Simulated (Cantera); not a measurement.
A freely propagating, adiabatic, planar premixed flame of 7.33 % CH4, 0.249 % C2H6, 19.4 % O2, 73.0 % N2, equivalence ratio 0.80, unburnt at 375 K and 100000 Pa; mixture-averaged transport, grid criteria slope 0.08 and curve 0.16, no radiation.

Detailed kinetics in Cantera: GRI-Mech 3.0 (53 species, 325 reactions). Burning velocities carry a grid error of a few per cent, more on coarse grids.

**Question.** Predict: laminar burning velocity; thermal thickness; peak x(H2O2); peak x(CH2O).

**Answer.** 
```
Quantity                      Value
------------------------  ---------
laminar burning velocity  41.8 cm/s
thermal thickness          0.475 mm
peak x(H2O2)                3.14e-5
peak x(CH2O)               0.000935
```
